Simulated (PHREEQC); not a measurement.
Part of a PHREEQC output (ion-association model, phreeqc.dat) (species under 1e-09 mol/kgw left out):

```
Initial solution 1.

-----------------------------Solution composition------------------------------

	Elements           Molality       Moles

	Ca                2.200e-01   2.200e-01
	Cl                4.400e-01   4.400e-01
	Na                1.620e-02   1.620e-02
	P                 8.100e-03   8.100e-03
	Si                4.200e-04   4.200e-04

----------------------------Description of solution----------------------------

                                       pH  =   7.518      Charge balance
                                       pe  =   4.000
    Specific Conductance (µS/cm,   5°C)  = 21000
                        Density (g/cm³)  =   1.02146
                               Volume (L)  =   1.00406
                        Activity of water  =   0.988
                 Ionic strength (mol/kgw)  =   6.591e-01
                       Mass of water (kg)  =   1.000e+00
                 Total alkalinity (eq/kg)  =   8.100e-03
                       Temperature (°C)  =   5.00
                  Electrical balance (eq)  =  -3.243e-16
 Percent error, 100*(Cat-|An|)/(Cat+|An|)  =  -0.00
                               Iterations  =   9
                                  Total H  = 1.110222e+02
                                  Total O  = 5.554030e+01

----------------------------Distribution of species----------------------------

                                               Log       Log       Log    mole V
   Species          Molality    Activity  Molality  Activity     Gamma  cm³/mol

   OH-             9.811e-08   6.070e-08    -7.008    -7.217    -0.208     -4.19
   H+              3.990e-08   3.035e-08    -7.399    -7.518    -0.119      0.00
   H2O             5.551e+01   9.885e-01     1.744    -0.005     0.000     18.02
Ca            2.200e-01
   Ca+2            2.137e-01   5.585e-02    -0.670    -1.253    -0.583    -17.53
   CaHPO4          5.554e-03   6.464e-03    -2.255    -2.190     0.066     (0)
   CaPO4-          4.923e-04   3.364e-04    -3.308    -3.473    -0.165     (0)
   CaH2PO4+        2.404e-04   1.643e-04    -3.619    -3.784    -0.165     (0)
   CaOH+           4.014e-07   3.019e-07    -6.396    -6.520    -0.124     (0)
Cl            4.400e-01
   Cl-             4.400e-01   2.817e-01    -0.357    -0.550    -0.194     17.63
Na            1.620e-02
   Na+             1.619e-02   1.175e-02    -1.791    -1.930    -0.139     -1.78
   NaHPO4-         1.057e-05   7.221e-06    -4.976    -5.141    -0.165     67.67
P             8.100e-03
   CaHPO4          5.554e-03   6.464e-03    -2.255    -2.190     0.066     (0)
   HPO4-2          1.549e-03   3.151e-04    -2.810    -3.502    -0.692      9.46
   CaPO4-          4.923e-04   3.364e-04    -3.308    -3.473    -0.165     (0)
   H2PO4-          2.542e-04   1.737e-04    -3.595    -3.760    -0.165     34.76
   CaH2PO4+        2.404e-04   1.643e-04    -3.619    -3.784    -0.165     (0)
   NaHPO4-         1.057e-05   7.221e-06    -4.976    -5.141    -0.165     67.67
   PO4-3           1.738e-07   3.049e-09    -6.760    -8.516    -1.756    -16.71
Si            4.200e-04
   H4SiO4          4.183e-04   4.869e-04    -3.378    -3.313     0.066     54.40
   H3SiO4-         1.672e-06   1.067e-06    -5.777    -5.972    -0.195     27.66

------------------------------Saturation indices-------------------------------

  Phase               SI** log IAP   log K(278 K,   1 atm)

  Chalcedony        0.50     -3.30   -3.80  SiO2
  H2(g)           -23.06    -26.09   -3.03  H2
  H2O(g)           -2.06     -0.01    2.06  H2O
  Halite           -4.03     -2.48    1.55  NaCl
  Hydroxyapatite   14.81     13.30   -1.52  Ca5(PO4)3OH
  O2(g)           -44.41    -47.12   -2.71  O2
  Quartz            0.99     -3.30   -4.30  SiO2
  SiO2(a)          -0.41     -3.30   -2.89  SiO2

**For a gas, SI = log10(fugacity). Fugacity = pressure * phi / 1 atm.
  For ideal gases, phi = 1.
```

What share of the P does its main species hold, and what mean charge does dissolved P carry?

CaHPO4 holds 69 % of the P; over all its species the charge per P is -0.45.

This is a speciation only: nothing precipitates in the calculation. Examples of supersaturated solids here: Hydroxyapatite, Quartz (slow to form). Others may be too. Constants without temperature data keep their 25 °C values here. Rows of some solids may be left out of the saturation table. The pe isn't typed and stays at its default of 4, so the indices of metals, sulfur and redox gases mean little. Solids whose constants lack an enthalpy keep their 25 °C log K in the table.
